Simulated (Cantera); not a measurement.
Charge: 1 mol SiC, 0.027 mol CO2, 2.2 mol N2, equilibrated at 2073 K and 0.920 bar.

Equilibrium computed with Cantera from the NASA thermochemical tables; the gas is ideal and each condensed phase is pure. Kinetics and transport are ignored.

| species | before | after |
|---|---|---|
| N2 | 0.976 | 0.676 |
| Si | 4.24e-5 | 0.289 |
| SiC2 | 8.06e-8 | 0.0166 |
| CO | 0.0180 | 0.0166 |
| C3 | <1e-9 | 8.71e-5 |
| C | <1e-9 | 7.71e-5 |
| CN | 2.65e-7 | 0.000867 |
| Si2C | 1.56e-6 | 0.000782 |
| SiO | 0.00596 | 1.33e-5 |
| Si2 | 2.03e-7 | 1.85e-5 |
| SiC(s), mol | 0.986 | 0 |
| C(graphite), mol | 0 | 0.858 |
Gas species are given as mole fractions.

Q: What was changed between the two runs?
A) pressure from 0.920 bar to 1.80e-6 bar
B) temperature from 2073 K to 1425 K
C) temperature from 2073 K to 1100 K
D) CO2 from 0.027 to 0.63 mol

A: A, pressure from 0.920 bar to 1.80e-6 bar. The tables' values for SiN are old estimates; treat these amounts as uncertain
